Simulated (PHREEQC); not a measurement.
# Reverse-osmosis reject (model solution)

Model water analysis in mg/kgw, 15 °C, pH 6.81:

| constituent | mg/kgw |
|---|---|
| Na | 1090 |
| K | 136 |
| Ca | 339 |
| Mg | 329 |
| Cl | 2880 |
| S(6) as SO4 | 720 |
| Alkalinity as HCO3 | 2.74e-06 |
| Li | 0.104 |
| Ba | 2.75 |

Valence states are taken as typed.

The numbers come from PHREEQC with the Pitzer model, pitzer.dat.

Each row changes one thing in this solution. Precipitation was switched off in this run.

| case | ionic strength (mol/kgw) | HCO3- (mol/kgw) | CO2 (mol/kgw) | HSO4- (mol/kgw) | MgOH+ (mol/kgw) | CO3-2 (mol/kgw) | SI of Gypsum (CaSO4:2H2O) | SI of Barite (BaSO4) |
|---|---|---|---|---|---|---|---|---|
| as made | 0.125 | 1.56e-7 | 4.90e-8 | 2.64e-8 | 2.28e-8 | 1.12e-10 | -0.69 | +2.03 |
| Ca from 339 to 678 mg/kgw | 0.142 | 1.52e-7 | 4.76e-8 | 2.34e-8 | 2.24e-8 | 1.20e-10 | -0.45 | +1.96 |
| pH from 6.81 to 6.51 at the same alkalinity | 0.125 | 4.08e-7 | 2.56e-7 | 5.26e-8 | 1.14e-8 | 1.47e-10 | -0.69 | +2.03 |
| K from 136 to 408 mg/kgw | 0.129 | 1.57e-7 | 4.90e-8 | 2.63e-8 | 2.25e-8 | 1.12e-10 | -0.70 | +2.02 |

Species that the database lacks are ignored. Some of these states are supersaturated (in Barite, for instance).
